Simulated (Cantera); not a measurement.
A perfectly stirred reactor is fed with C2H4 : O2 : N2 = 1 : 1.76 : 6.64 (molar parts), equivalence ratio 1.7, at 460000 Pa; it is adiabatic with a 750 K inlet, and is followed from long to short residence time, starting on the burning branch (τ in s: 0.24, 0.06, 0.015, 0.0038, 0.00096, 0.00024, 6.1e-05, 1.5e-05, 3.9e-06).

Detailed kinetics in Cantera: GRI-Mech 3.0 (53 species, 325 reactions). GRI-Mech 3.0 was tuned for natural gas; its chemistry of ethylene as a main component is partial and can be far from experiment.

x: mole fraction; the columns are a selection and need not sum to one.

```
τ (s)    T (K)    x C2H4      x O2     x HCN      x NO      x H
-------  -----  --------  --------  --------  --------  -------
0.24      2397   2.27e-7   8.74e-6   1.39e-6  0.000119  0.00215
0.060     2395   8.56e-7   1.87e-5   5.02e-6  0.000177  0.00232
0.015     2391   3.00e-6   5.12e-5   1.86e-5  0.000272        …
0.0038    2384   9.61e-6  0.000147   5.85e-5  0.000368        …
0.00096   2371   2.95e-5  0.000418  0.000152  0.000424        …
0.00024   2351   9.34e-5   0.00122  0.000321  0.000420        …
6.1e-5    2312  0.000320   0.00367  0.000442  0.000333  0.00726
1.5e-5    2200   0.00146    0.0129  0.000254  0.000142  0.00744
3.9e-6     750     0.106     0.187    <1e-12    <1e-12   <1e-12
```

Q: What belongs in the gaps?

A: 
- 0.015, x H: 0.00272
- 0.0038, x H: 0.00346
- 0.00096, x H: 0.00462
- 0.00024, x H: 0.00604
